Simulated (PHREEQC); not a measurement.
PHREEQC input (Pitzer model, pitzer.dat):

```
SOLUTION 1
  temp 70
  units mol/kgw
  pH 7 charge
  Cl 4.97
  Ca 1.5
  K 0.27
  Na 1.7
END
```

Output:

```
Initial solution 1.

-----------------------------Solution composition------------------------------

	Elements           Molality       Moles

	Ca                1.500e+00   1.500e+00
	Cl                4.970e+00   4.970e+00
	K                 2.700e-01   2.700e-01
	Na                1.700e+00   1.700e+00

----------------------------Description of solution----------------------------

                                       pH  =   5.525      Charge balance
                                       pe  =   4.000
    Specific Conductance (µS/cm,  70°C)  = 333703
                        Density (g/cm³)  =   1.15810
                               Volume (L)  =   1.11041
                        Activity of water  =   0.820
                 Ionic strength (mol/kgw)  =   6.470e+00
                       Mass of water (kg)  =   1.000e+00
                 Total alkalinity (eq/kg)  =   7.023e-16
                       Temperature (°C)  =  70.00
                  Electrical balance (eq)  =   2.012e-13
 Percent error, 100*(Cat-|An|)/(Cat+|An|)  =   0.00
                               Iterations  =   9
                         Gamma iterations  =   5
                      Osmotic coefficient  =   1.30545
                         Density of water  =   0.97776
                                  Total H  = 1.110124e+02
                                  Total O  = 5.550622e+01

----------------------------Distribution of species----------------------------

                                                    MacInnes  MacInnes
                                MacInnes       Log       Log       Log    mole V
   Species          Molality    Activity  Molality  Activity     Gamma  cm³/mol

   OH-             8.691e-07   4.443e-08    -6.061    -7.352    -1.291      6.47
   H+              8.691e-07   2.982e-06    -6.061    -5.525     0.535      0.00
   H2O             5.551e+01   8.200e-01     1.744    -0.086     0.000     18.43
Ca            1.500e+00
   Ca+2            1.500e+00   1.401e+00     0.176     0.146    -0.030    -13.40
Cl            4.970e+00
   Cl-             4.970e+00   3.170e+00     0.696     0.501    -0.195     20.41
K             2.700e-01
   K+              2.700e-01   1.864e-01    -0.569    -0.730    -0.161     12.39
Na            1.700e+00
   Na+             1.700e+00   2.503e+00     0.230     0.398     0.168      1.76

------------------------------Saturation indices-------------------------------

  Phase               SI** log IAP   log K(343 K,   1 atm)

  H2O(g)           -0.60     -0.09    0.51  H2O
  Halite           -0.72      0.90    1.62  NaCl
  Portlandite      -9.37    -14.56   -5.19  Ca(OH)2
  Sylvite          -1.46     -0.23    1.23  KCl

**For a gas, SI = log10(fugacity). Fugacity = pressure * phi / 1 atm.
  For ideal gases, phi = 1.
```

This is a speciation only: nothing precipitates in the calculation. Away from 25 °C the constants follow the database's enthalpies or fits; those with neither stay at their 25 °C values. Rows of some solids may be left out of the saturation table. The pe isn't typed and stays at its default of 4, so the indices of metals, sulfur and redox gases mean little. Solids whose constants lack an enthalpy keep their 25 °C log K in the table.
